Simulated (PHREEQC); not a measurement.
PHREEQC input (Pitzer model, pitzer.dat):

```
SOLUTION 1
  temp 55
  units mmol/kgw
  pH 2.43
  Na 95.5
  K 0.0154
  Ca 9.09
  Mg 10.1
  Cl 12.3 charge
  S(6) 66.8
END
```

Output (species under 1e-10 mol/kgw left out):

```
Initial solution 1.

-----------------------------Solution composition------------------------------

	Elements           Molality       Moles

	Ca                9.090e-03   9.090e-03
	Cl                1.870e-02   1.870e-02  Charge balance
	K                 1.540e-05   1.540e-05
	Mg                1.010e-02   1.010e-02
	Na                9.550e-02   9.550e-02
	S(6)              6.680e-02   6.680e-02

----------------------------Description of solution----------------------------

                                       pH  =   2.430
                                       pe  =   4.000
    Specific Conductance (µS/cm,  55°C)  = 23414
                        Density (g/cm³)  =   0.99400
                               Volume (L)  =   1.01600
                        Activity of water  =   0.997
                 Ionic strength (mol/kgw)  =   2.124e-01
                       Mass of water (kg)  =   1.000e+00
                 Total alkalinity (eq/kg)  =  -1.841e-02
                       Temperature (°C)  =  55.00
                  Electrical balance (eq)  =  -5.216e-11
 Percent error, 100*(Cat-|An|)/(Cat+|An|)  =  -0.00
                               Iterations  =  15
                         Gamma iterations  =   4
                      Osmotic coefficient  =   0.79943
                         Density of water  =   0.98569
                                  Total H  = 1.110308e+02
                                  Total O  = 5.577342e+01

----------------------------Distribution of species----------------------------

                                                    MacInnes  MacInnes
                                MacInnes       Log       Log       Log    mole V
   Species          Molality    Activity  Molality  Activity     Gamma  cm³/mol

   H+              5.463e-03   3.715e-03    -2.263    -2.430    -0.167      0.00
   H2O             5.551e+01   9.970e-01     1.744    -0.001     0.000     18.28
Ca            9.090e-03
   Ca+2            9.090e-03   1.427e-03    -2.041    -2.846    -0.804    -17.04
Cl            1.870e-02
   Cl-             1.870e-02   1.319e-02    -1.728    -1.880    -0.152     18.67
K             1.540e-05
   K+              1.540e-05   1.082e-05    -4.812    -4.966    -0.153     10.06
Mg            1.010e-02
   Mg+2            1.010e-02   1.980e-03    -1.996    -2.703    -0.708    -21.80
Na            9.550e-02
   Na+             9.550e-02   6.861e-02    -1.020    -1.164    -0.144      0.12
S(6)          6.680e-02
   SO4-2           5.385e-02   1.088e-02    -1.269    -1.963    -0.695     17.76
   HSO4-           1.295e-02   9.223e-03    -1.888    -2.035    -0.147     41.84

------------------------------Saturation indices-------------------------------

  Phase               SI** log IAP   log K(328 K,   1 atm)

  Arcanite        -10.30    -11.89   -1.60  K2SO4
  Bischofite      -10.69     -6.47    4.22  MgCl2:6H2O
  Brucite         -13.56    -24.12  -10.55  Mg(OH)2
  Carnallite      -17.75    -13.32    4.44  KMgCl3:6H2O
  Epsomite         -3.01     -4.68   -1.67  MgSO4:7H2O
  Glaserite       -16.59    -19.99   -3.40  NaK3(SO4)2
  Glauberite       -3.36     -9.10   -5.74  Na2Ca(SO4)2
  Goergeyite       -7.29    -35.94  -28.66  K2Ca5(SO4)6H2O
  Gypsum           -0.13     -4.81   -4.68  CaSO4:2H2O
  H2O(g)           -0.81     -0.00    0.81  H2O
  Halite           -4.66     -3.04    1.62  NaCl
  Hexahydrite      -3.02     -4.67   -1.65  MgSO4:6H2O
  Kainite         -11.32    -11.52   -0.19  KMgClSO4:3H2O
  Kieserite        -3.79     -4.67   -0.88  MgSO4:H2O
  Leonhardite      -3.78     -4.67   -0.89  MgSO4:4H2O
  Leonite         -12.59    -16.57   -3.98  K2Mg(SO4)2:4H2O
  MgCl2_2H2O      -18.75     -6.47   12.29  MgCl2:2H2O
  MgCl2_4H2O      -12.84     -6.47    6.37  MgCl2:4H2O
  Mirabilite       -4.07     -4.30   -0.24  Na2SO4:10H2O
  Misenite        -57.24    -68.05  -10.81  K8H6(SO4)7
  Pentahydrite     -3.39     -4.67   -1.28  MgSO4:5H2O
  Polyhalite      -12.44    -26.18  -13.74  K2MgCa2(SO4)4:2H2O
  Portlandite     -19.07    -24.26   -5.19  Ca(OH)2
  Schoenite       -12.24    -16.57   -4.33  K2Mg(SO4)2:6H2O
  Sylvite          -7.99     -6.85    1.15  KCl
  Syngenite        -9.75    -16.71   -6.95  K2Ca(SO4)2:H2O
  Thenardite       -3.84     -4.29   -0.45  Na2SO4

**For a gas, SI = log10(fugacity). Fugacity = pressure * phi / 1 atm.
  For ideal gases, phi = 1.
```

Precipitation was switched off in this run. At this temperature some constants are extrapolated from 25 °C, and those without enthalpy data are left unchanged. Rows of some solids may be left out of the saturation table. The pe isn't typed and stays at its default of 4, so the indices of metals, sulfur and redox gases mean little. Solids whose constants lack an enthalpy keep their 25 °C log K in the table.
